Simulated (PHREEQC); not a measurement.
PHREEQC input (ion-association model, phreeqc.dat):

```
SOLUTION 1
  temp 25
  units mol/kgw
  pH 7 charge
  F 0.14
  C(4) 0.00044
  Na 0.00088
END
```

Output:

```
Initial solution 1.

-----------------------------Solution composition------------------------------

	Elements           Molality       Moles

	C(4)              4.400e-04   4.400e-04
	F                 1.400e-01   1.400e-01
	Na                8.800e-04   8.800e-04

----------------------------Description of solution----------------------------

                                       pH  =   1.970      Charge balance
                                       pe  =   4.000
    Specific Conductance (µS/cm,  25°C)  = 4306
                        Density (g/cm³)  =   0.99825
                               Volume (L)  =   1.00460
                        Activity of water  =   0.997
                 Ionic strength (mol/kgw)  =   1.272e-02
                       Mass of water (kg)  =   1.000e+00
                 Total alkalinity (eq/kg)  =  -1.391e-01
                       Total CO2 (mol/kg)  =   4.400e-04
                       Temperature (°C)  =  25.00
                  Electrical balance (eq)  =  -7.616e-11
 Percent error, 100*(Cat-|An|)/(Cat+|An|)  =  -0.00
                               Iterations  =   8
                                  Total H  = 1.111516e+02
                                  Total O  = 5.550710e+01

----------------------------Distribution of species----------------------------

                                               Log       Log       Log    mole V
   Species          Molality    Activity  Molality  Activity     Gamma  cm³/mol

   H+              1.184e-02   1.072e-02    -1.926    -1.970    -0.043      0.00
   OH-             1.058e-12   9.414e-13   -11.975   -12.026    -0.051     -4.02
   H2O             5.551e+01   9.975e-01     1.744    -0.001     0.000     18.07
C(4)          4.400e-04
   CO2             4.400e-04   4.413e-04    -3.357    -3.355     0.001     34.43
   HCO3-           2.038e-08   1.825e-08    -7.691    -7.739    -0.048     24.79
   (CO2)2          3.564e-09   3.574e-09    -8.448    -8.447     0.001     68.87
   NaHCO3          8.015e-12   8.039e-12   -11.096   -11.095     0.001      1.80
   CO3-2           1.241e-16   7.982e-17   -15.906   -16.098    -0.192     -4.96
   NaCO3-          1.305e-18   1.164e-18   -17.884   -17.934    -0.050     -0.90
F             1.400e-01
   HF              1.232e-01   1.236e-01    -0.909    -0.908     0.001     12.50
   F-              8.637e-03   7.682e-03    -2.064    -2.115    -0.051     -1.24
   HF2-            4.084e-03   3.642e-03    -2.389    -2.439    -0.050     22.14
   NaF             3.452e-06   3.462e-06    -5.462    -5.461     0.001      7.26
H(0)          1.624e-15
   H2              8.119e-16   8.142e-16   -15.091   -15.089     0.001     28.61
Na            8.800e-04
   Na+             8.765e-04   7.832e-04    -3.057    -3.106    -0.049     -1.36
   NaF             3.452e-06   3.462e-06    -5.462    -5.461     0.001      7.26
   NaHCO3          8.015e-12   8.039e-12   -11.096   -11.095     0.001      1.80
   NaCO3-          1.305e-18   1.164e-18   -17.884   -17.934    -0.050     -0.90
   NaOH            7.351e-26   7.373e-26   -25.134   -25.132     0.001     (0)
O(0)          0.000e+00
   O2              0.000e+00   0.000e+00   -62.205   -62.204     0.001     30.40

------------------------------Saturation indices-------------------------------

  Phase               SI** log IAP   log K(298 K,   1 atm)

  CO2(g)           -1.89     -3.36   -1.47  CO2
  H2(g)           -11.99    -15.09   -3.10  H2
  H2O(g)           -1.50     -0.00    1.50  H2O
  O2(g)           -59.31    -62.20   -2.89  O2

**For a gas, SI = log10(fugacity). Fugacity = pressure * phi / 1 atm.
  For ideal gases, phi = 1.
```

Precipitation was switched off in this run. Rows of some solids may be left out of the saturation table. The pe isn't typed and stays at its default of 4, so the indices of metals, sulfur and redox gases mean little. The printed conductance leaves out ions that have no diffusion coefficient in the database.
